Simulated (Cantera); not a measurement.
Cantera run, input and output.

```python
import numpy as np
import cantera as ct

gas = ct.Solution("gri30.yaml")
gas.TPX = 950, 500000, {'C2H4': 1, 'O2': 4.05, 'N2': 36.9}
reactor = ct.IdealGasReactor(gas, energy="on", clone=False)
net = ct.ReactorNet([reactor])
net.rtol, net.atol = 1e-08, 1e-16
show = ['C2H4', 'O2', 'HO2', 'NO2', 'CH4', 'OH']
times = np.geomspace(3e-06, 2, 14)

steps = ct.SolutionArray(gas, extra=["t"])
rows = []
print(f"{'t/s':>10s}{'T/K':>9s}{'P/Pa':>11s}" + "".join(f"{s:>11s}" for s in show))
for t in times:
    while net.time < t:
        t_next = net.step()
        steps.append(gas.state, t=t_next)
    rows.append([np.interp(t, steps.t, y) for y in (steps.T, steps.P, *steps(*show).X.T)])
    print(f"{t:10.3e}{rows[-1][0]:9.1f}{rows[-1][1]:11.4g}" + "".join(f"{x:11.3e}" for x in rows[-1][2:]))
rate = np.gradient(steps.T, steps.t)
print("integrator steps:", len(steps.t))
if steps.T.max() > steps.T[0] + 200:
    print(f"time of steepest temperature rise: {steps.t[rate.argmax()]:.4e} s")
gas.TPX = 950, 500000, {'C2H4': 1, 'O2': 4.05, 'N2': 36.9}
gas.equilibrate("UV")
print(f"equilibrium (UV): T = {gas.T:.1f} K  " + "  ".join(f"{s} {gas[s].X[0]:.3e}" for s in show))
```

Output:

```
       t/s      T/K       P/Pa       C2H4         O2        HO2        NO2        CH4         OH
 3.000e-06    950.0      5e+05  2.384e-02  9.654e-02  1.170e-17  2.226e-41  3.418e-20  2.415e-19
 8.416e-06    950.0      5e+05  2.384e-02  9.654e-02  3.666e-17  7.625e-41  1.168e-19  6.457e-19
 2.361e-05    950.0      5e+05  2.384e-02  9.654e-02  1.303e-16  7.699e-40  1.109e-18  9.621e-19
 6.624e-05    950.0      5e+05  2.384e-02  9.654e-02  4.221e-16  5.814e-39  7.773e-18  1.273e-18
 1.858e-04    950.0      5e+05  2.384e-02  9.654e-02  1.363e-15  4.575e-38  5.286e-17  1.581e-18
 5.213e-04    950.0      5e+05  2.384e-02  9.654e-02  4.573e-15  3.394e-37  3.144e-16  2.230e-18
 1.462e-03    950.0      5e+05  2.384e-02  9.654e-02  1.702e-14  3.313e-36  1.865e-15  3.457e-18
 4.103e-03    950.0      5e+05  2.384e-02  9.654e-02  6.576e-14  3.687e-35  9.481e-15  4.603e-18
 1.151e-02    950.0      5e+05  2.384e-02  9.654e-02  2.243e-13  4.024e-34  3.569e-14  5.081e-18
 3.229e-02    950.0      5e+05  2.384e-02  9.654e-02  7.281e-13  5.046e-33  1.200e-13  6.123e-18
 9.058e-02    950.0      5e+05  2.384e-02  9.654e-02  2.705e-12  1.024e-31  4.585e-13  1.016e-17
 2.541e-01    950.0      5e+05  2.384e-02  9.654e-02  1.665e-11  5.571e-30  2.948e-12  3.848e-17
 7.129e-01    950.0      5e+05  2.384e-02  9.654e-02  7.579e-10  1.333e-26  1.402e-10  1.792e-15
 2.000e+00   2057.5  1.083e+06 -1.161e-31  2.351e-02  8.577e-07  5.024e-06  7.707e-22  5.917e-04
integrator steps: 2323
time of steepest temperature rise: 1.0295e+00 s
equilibrium (UV): T = 2056.8 K  C2H4 3.121e-33  O2 2.339e-02  HO2 8.519e-07  NO2 5.435e-06  CH4 1.191e-21  OH 5.890e-04
```

Cantera simulation using GRI-Mech 3.0 (53 species, 325 reactions); the numbers are that mechanism's predictions, not measurements. GRI-Mech 3.0 was tuned for natural gas; its chemistry of ethylene as a main component is partial and can be far from experiment. Below about 1000 K GRI-Mech 3.0 lacks low-temperature oxidation paths.
